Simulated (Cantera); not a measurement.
Source: NASA polynomial tables (part measured, part estimated), evaluated in Cantera. Values are per mole of reaction as written; species without (g) are pure solids or liquids, kept so even where they would boil at 1 bar.

Between 300 and 850 K, where is each reaction favourable under standard conditions?
- 2 NO(g) + 2 Cs + H₂(g) → 2 N(g) + 2 CsOH


- 2 NO(g) + 2 Cs + H₂(g) → 2 N(g) + 2 CsOH: ΔG° is -5 kJ at 300 K and 93 kJ at 850 K; it changes sign between 300 and 700 K. ΔH° is -25 kJ and ΔS° -138 J/K at 850 K.
